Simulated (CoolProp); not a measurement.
Vapour pressure (MPa) of CF3OCH3 (HFE-143m): the reference equation beside estimates from Tc = 104.8 °C, pc = 3.645 MPa, ω = 0.289. Clausius-Clapeyron is anchored at 43.95 °C with a constant enthalpy of vaporisation of 15.99 kJ/mol.

The numbers come from the reference Helmholtz-energy equation of state, Akasaka 2012 in CoolProp.

```json
[
 {"T (°C)": "5.55", "reference": "0.3112", "Clausius-Clapeyron": "0.4185", "van der Waals": "0.9483", "Soave-Redlich-Kwong": "0.3133", "Peng-Robinson": "0.3107"},
 {"T (°C)": "11.95", "reference": "0.3846", "Clausius-Clapeyron": "0.4886", "van der Waals": "1.059", "Soave-Redlich-Kwong": "0.3880", "Peng-Robinson": "0.3841"},
 {"T (°C)": "18.35", "reference": "0.4705", "Clausius-Clapeyron": "0.5666", "van der Waals": "1.178", "Soave-Redlich-Kwong": "0.4754", "Peng-Robinson": "0.4701"},
 {"T (°C)": "24.75", "reference": "0.5701", "Clausius-Clapeyron": "0.6529", "van der Waals": "1.305", "Soave-Redlich-Kwong": "0.5770", "Peng-Robinson": "0.5699"},
 {"T (°C)": "31.15", "reference": "0.6848", "Clausius-Clapeyron": "0.7478", "van der Waals": "1.440", "Soave-Redlich-Kwong": "0.6942", "Peng-Robinson": "0.6851"},
 {"T (°C)": "37.55", "reference": "0.8160", "Clausius-Clapeyron": "0.8517", "van der Waals": "1.583", "Soave-Redlich-Kwong": "0.8282", "Peng-Robinson": "0.8171"},
 {"T (°C)": "43.95", "reference": "0.9650", "Clausius-Clapeyron": "0.9650", "van der Waals": "1.736", "Soave-Redlich-Kwong": "0.9807", "Peng-Robinson": "0.9675"},
 {"T (°C)": "50.35", "reference": "1.134", "Clausius-Clapeyron": "1.088", "van der Waals": "1.897", "Soave-Redlich-Kwong": "1.153", "Peng-Robinson": "1.138"},
 {"T (°C)": "56.85", "reference": "1.326", "Clausius-Clapeyron": "1.223", "van der Waals": "2.070", "Soave-Redlich-Kwong": "1.350", "Peng-Robinson": "1.333"},
 {"T (°C)": "63.25", "reference": "1.539", "Clausius-Clapeyron": "1.367", "van der Waals": "2.250", "Soave-Redlich-Kwong": "1.567", "Peng-Robinson": "1.548"},
 {"T (°C)": "69.65", "reference": "1.776", "Clausius-Clapeyron": "1.520", "van der Waals": "2.438", "Soave-Redlich-Kwong": "1.809", "Peng-Robinson": "1.789"},
 {"T (°C)": "76.05", "reference": "2.040", "Clausius-Clapeyron": "1.685", "van der Waals": "2.636", "Soave-Redlich-Kwong": "2.076", "Peng-Robinson": "2.056"}
]
```

Absolute difference from the reference over all 12 rows, mean and median: Clausius-Clapeyron 13.7 and 12.8 %, van der Waals 98.3 and 86.9 %, Soave-Redlich-Kwong 1.4 and 1.6 %, Peng-Robinson 0.3 and 0.2 %.
